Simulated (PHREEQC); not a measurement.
Part of a PHREEQC output (ion-association model, wateq4f.dat) (species under 1e-09 mol/kgw left out):

```
Initial solution 1.

-----------------------------Solution composition------------------------------

	Elements           Molality       Moles

	Cl                2.800e-02   2.800e-02
	K                 3.600e-04   3.600e-04
	Na                1.880e-01   1.880e-01
	P                 1.800e-04   1.800e-04
	S(6)              1.600e-01   1.600e-01

----------------------------Description of solution----------------------------

                                       pH  =   1.555      Charge balance
                                       pe  =   4.000
                        Activity of water  =   0.993
                 Ionic strength (mol/kgw)  =   2.447e-01
                       Mass of water (kg)  =   1.000e+00
                 Total alkalinity (eq/kg)  =  -1.598e-01
                       Temperature (°C)  =  85.00
                  Electrical balance (eq)  =   6.939e-18
 Percent error, 100*(Cat-|An|)/(Cat+|An|)  =   0.00
                               Iterations  =  11
                                  Total H  = 1.111726e+02
                                  Total O  = 5.614694e+01

----------------------------Distribution of species----------------------------

                                               Log       Log       Log    mole V
   Species          Molality    Activity  Molality  Activity     Gamma  cm³/mol

   H+              3.620e-02   2.785e-02    -1.441    -1.555    -0.114      0.00
   H2O             5.551e+01   9.931e-01     1.744    -0.003     0.000     18.60
Cl            2.800e-02
   Cl-             2.800e-02   1.865e-02    -1.553    -1.729    -0.176     (0)
K             3.600e-04
   K+              3.259e-04   2.171e-04    -3.487    -3.663    -0.176     (0)
   KSO4-           3.410e-05   2.414e-05    -4.467    -4.617    -0.150     (0)
Na            1.880e-01
   Na+             1.799e-01   1.265e-01    -0.745    -0.898    -0.153     (0)
   NaSO4-          8.140e-03   5.763e-03    -2.089    -2.239    -0.150     (0)
P             1.800e-04
   H3PO4           1.499e-04   1.586e-04    -3.824    -3.800     0.024     (0)
   H2PO4-          3.012e-05   2.132e-05    -4.521    -4.671    -0.150     (0)
S(6)          1.600e-01
   HSO4-           1.235e-01   8.484e-02    -0.908    -1.071    -0.163     (0)
   SO4-2           2.836e-02   6.621e-03    -1.547    -2.179    -0.632     (0)
   NaSO4-          8.140e-03   5.763e-03    -2.089    -2.239    -0.150     (0)
   KSO4-           3.410e-05   2.414e-05    -4.467    -4.617    -0.150     (0)

------------------------------Saturation indices-------------------------------

  Phase               SI** log IAP   log K(358 K,   1 atm)

  H2(g)           -11.11    -14.48   -3.37  H2
  H2O(g)           -0.22     -0.00    0.22  H2O
  Halite           -4.32     -2.63    1.69  NaCl
  Mirabilite       -5.22     -4.00    1.22  Na2SO4:10H2O
  O2(g)           -44.20    -47.31   -3.11  O2
  Thenardite       -3.73     -3.97   -0.25  Na2SO4

**For a gas, SI = log10(fugacity). Fugacity = pressure * phi / 1 atm.
  For ideal gases, phi = 1.
```

**Question.** What share of the Na does its main species hold, and what mean charge does dissolved Na carry?

**Answer.** Na+ holds 96 % of the Na; over all its species the charge per Na is 0.91.

Precipitation was switched off in this run. H3PO4, which wateq4f.dat lacks, is added to it with the constant of phreeqc.dat. Away from 25 °C the constants follow the database's enthalpies or fits; those with neither stay at their 25 °C values. Rows of some solids may be left out of the saturation table. The pe isn't typed and stays at its default of 4, so the indices of metals, sulfur and redox gases mean little. Solids whose constants lack an enthalpy keep their 25 °C log K in the table.
